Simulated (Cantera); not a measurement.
A Cantera script and what it prints.

```python
import numpy as np
import cantera as ct

gas_names = [...]  # 87 gases of nasa_gas.yaml made of C, H, Si
cond_names = """
    C(gr) C6H6(L) C7H8(L) C8H18(L),n-octa Si(cr) Si(L) SiC(b)
""".split()


# ... load() reads the species with a 1 bar reference pressure and builds the phases ...
atoms = {
    'CH3SiH3': {'C': 1, 'H': 6, 'Si': 1},
    'C3H8': {'C': 3, 'H': 8},
    'H2': {'H': 2},
}
top_T = {'C(gr)': 4500, 'SiC(b)': 3050}  # K; cautious upper limits of use, not melting points


# ... equilibrate(T, P, feed) seeds the gas with the atoms and calls Mixture.equilibrate('TP', solver="vcs", rtol=1e-11, max_steps=5000) ...
results = []
P = 3600  # Pa
for T in [975, 1025, 1075, 1125, 1175, 1225, 1275, 1325, 1375, 1425]:
    for m in [0.0034, 0.005, 0.0075, 0.011, 0.017, 0.025, 0.037, 0.056, 0.083, 0.12, 0.18, 0.28]:
        feed = {'CH3SiH3': 1, 'C3H8': m, 'H2': 240}  # mol
        mix = equilibrate(T, P, feed)
        results.append((T, P, feed, dict(zip(mix.species_names, mix.species_moles))))

for T, P, feed, n in results:
    print(f"{T:7g} {feed['C3H8']:10.4g}  " + (" + ".join(c for c in cond_names if n.get(c, 0) > 1e-12) or "gas only"))
```

Result:

```
    975     0.0034  SiC(b)
    975      0.005  SiC(b)
    975     0.0075  SiC(b)
    975      0.011  SiC(b)
    975      0.017  SiC(b)
    975      0.025  SiC(b)
    975      0.037  SiC(b)
    975      0.056  SiC(b)
    975      0.083  SiC(b)
    975       0.12  SiC(b)
    975       0.18  SiC(b)
    975       0.28  SiC(b)
   1025     0.0034  SiC(b)
   1025      0.005  SiC(b)
   1025     0.0075  SiC(b)
   1025      0.011  SiC(b)
   1025      0.017  SiC(b)
   1025      0.025  SiC(b)
   1025      0.037  SiC(b)
   1025      0.056  SiC(b)
   1025      0.083  SiC(b)
   1025       0.12  SiC(b)
   1025       0.18  SiC(b)
   1025       0.28  C(gr) + SiC(b)
   1075     0.0034  SiC(b)
   1075      0.005  SiC(b)
   1075     0.0075  SiC(b)
   1075      0.011  SiC(b)
   1075      0.017  SiC(b)
   1075      0.025  SiC(b)
   1075      0.037  SiC(b)
   1075      0.056  SiC(b)
   1075      0.083  SiC(b)
   1075       0.12  SiC(b)
   1075       0.18  C(gr) + SiC(b)
   1075       0.28  C(gr) + SiC(b)
   1125     0.0034  SiC(b)
   1125      0.005  SiC(b)
   1125     0.0075  SiC(b)
   1125      0.011  SiC(b)
   1125      0.017  SiC(b)
   1125      0.025  SiC(b)
   1125      0.037  SiC(b)
   1125      0.056  SiC(b)
   1125      0.083  SiC(b)
   1125       0.12  C(gr) + SiC(b)
   1125       0.18  C(gr) + SiC(b)
   1125       0.28  C(gr) + SiC(b)
   1175     0.0034  SiC(b)
   1175      0.005  SiC(b)
   1175     0.0075  SiC(b)
   1175      0.011  SiC(b)
   1175      0.017  SiC(b)
   1175      0.025  SiC(b)
   1175      0.037  SiC(b)
   1175      0.056  C(gr) + SiC(b)
   1175      0.083  C(gr) + SiC(b)
   1175       0.12  C(gr) + SiC(b)
   1175       0.18  C(gr) + SiC(b)
   1175       0.28  C(gr) + SiC(b)
   1225     0.0034  SiC(b)
   1225      0.005  SiC(b)
   1225     0.0075  SiC(b)
   1225      0.011  SiC(b)
   1225      0.017  SiC(b)
   1225      0.025  SiC(b)
   1225      0.037  SiC(b)
   1225      0.056  C(gr) + SiC(b)
   1225      0.083  C(gr) + SiC(b)
   1225       0.12  C(gr) + SiC(b)
   1225       0.18  C(gr) + SiC(b)
   1225       0.28  C(gr) + SiC(b)
   1275     0.0034  SiC(b)
   1275      0.005  SiC(b)
   1275     0.0075  SiC(b)
   1275      0.011  SiC(b)
   1275      0.017  SiC(b)
   1275      0.025  SiC(b)
   1275      0.037  C(gr) + SiC(b)
   1275      0.056  C(gr) + SiC(b)
   1275      0.083  C(gr) + SiC(b)
   1275       0.12  C(gr) + SiC(b)
   1275       0.18  C(gr) + SiC(b)
   1275       0.28  C(gr) + SiC(b)
   1325     0.0034  SiC(b)
   1325      0.005  SiC(b)
   1325     0.0075  SiC(b)
   1325      0.011  SiC(b)
   1325      0.017  SiC(b)
   1325      0.025  C(gr) + SiC(b)
   1325      0.037  C(gr) + SiC(b)
   1325      0.056  C(gr) + SiC(b)
   1325      0.083  C(gr) + SiC(b)
   1325       0.12  C(gr) + SiC(b)
   1325       0.18  C(gr) + SiC(b)
   1325       0.28  C(gr) + SiC(b)
   1375     0.0034  SiC(b)
   1375      0.005  SiC(b)
   1375     0.0075  SiC(b)
   1375      0.011  SiC(b)
   1375      0.017  C(gr) + SiC(b)
   1375      0.025  C(gr) + SiC(b)
   1375      0.037  C(gr) + SiC(b)
   1375      0.056  C(gr) + SiC(b)
   1375      0.083  C(gr) + SiC(b)
   1375       0.12  C(gr) + SiC(b)
   1375       0.18  C(gr) + SiC(b)
   1375       0.28  C(gr) + SiC(b)
   1425     0.0034  SiC(b)
   1425      0.005  SiC(b)
   1425     0.0075  SiC(b)
   1425      0.011  SiC(b)
   1425      0.017  C(gr) + SiC(b)
   1425      0.025  C(gr) + SiC(b)
   1425      0.037  C(gr) + SiC(b)
   1425      0.056  C(gr) + SiC(b)
   1425      0.083  C(gr) + SiC(b)
   1425       0.12  C(gr) + SiC(b)
   1425       0.18  C(gr) + SiC(b)
   1425       0.28  C(gr) + SiC(b)
```

Equilibrium computed with Cantera from the NASA thermochemical tables; the gas is ideal and each condensed phase is pure. The feed counts by its element totals alone.
